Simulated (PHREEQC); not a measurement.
# Acid mine or pickling water: speciation

Synthetic water in mg/L, 25 °C, pH 3.27, pe 12.3:

```csv
constituent,mg/L
Na,33.6
K,1.19
Ca,52.4
Mg,13.5
Cl,45.5
S(6) as SO4,249
Br,0.64
Fe(3),0.0301
Cd,7.6
```

Valence states are taken as typed.

Model: ion-association model, wateq4f.dat, run in PHREEQC.

**Question.** Give the saturation index SI = log(IAP/K) of Epsomite (MgSO4:7H2O), Hematite (Fe2O3), Gypsum (CaSO4:2H2O), Fe(OH)3(a) (Fe(OH)3), Goethite (FeOOH), before anything precipitates. Which could form?

**Answer.** Epsomite -4.21; Hematite +7.76; Gypsum -1.38; Fe(OH)3(a) -3.02; Goethite +2.87. Supersaturated: Hematite, Goethite. (pH 3.27.)

A positive SI says that a solid can form, not how fast.
